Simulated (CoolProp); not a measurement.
The fluid at 293.15 K and 1.21 MPa (liquid) is heated at constant pressure to 489.3 K. The same conditions are run with several fluids, on thermodynamics alone (safety and materials aside).

Values from CoolProp's reference Helmholtz-energy equation of state of each fluid (ethanol: Schroeder 2014; n-nonane: Lemmon 2006; n-pentane: Thol 2019; diethyl ether: Thol 2014).

| fluid | heat (kJ/kg) | final phase | final density (kg/m³) |
|---|---|---|---|
| ethanol | ? | gas | ? |
| n-nonane | ? | liquid | ? |
| n-pentane | 756 | gas | 24.3 |
| diethyl ether | 731 | gas | 24.6 |

What belongs in the gaps?


- ethanol, heat (kJ/kg): 1230
- ethanol, final density (kg/m³): 14.9
- n-nonane, heat (kJ/kg): 508
- n-nonane, final density (kg/m³): 546
